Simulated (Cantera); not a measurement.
An adiabatic, constant-volume homogeneous reactor starts with 2.26 % C2H4, 20.5 % O2, 77.2 % N2, at 1775 K and 750 Torr.

Detailed kinetics in Cantera: GRI-Mech 3.0 (53 species, 325 reactions). GRI-Mech 3.0 was tuned for natural gas; its chemistry of ethylene as a main component is partial and can be far from experiment.

Q: Predict: time of steepest temperature rise; temperature at 2.00 s; equilibrium temperature; x(O2) at 2.00 s; x(HO2) at 2.00 s; x(H2) at 2.00 s; x(O) at 2.00 s.

A: 
```
Quantity                                                              Result
---------------------------------  -----------------------------------------
time of steepest temperature rise                                    18.9 µs
temperature at 2.00 s                                                 2564 K
equilibrium temperature                                               2564 K
x(O2) at 2.00 s                          0.124 (gas-phase equilibrium 0.124)
x(HO2) at 2.00 s                     7.81e-6 (gas-phase equilibrium 7.81e-6)
x(H2) at 2.00 s                    0.000745 (gas-phase equilibrium 0.000745)
x(O) at 2.00 s                       0.00579 (gas-phase equilibrium 0.00579)
```
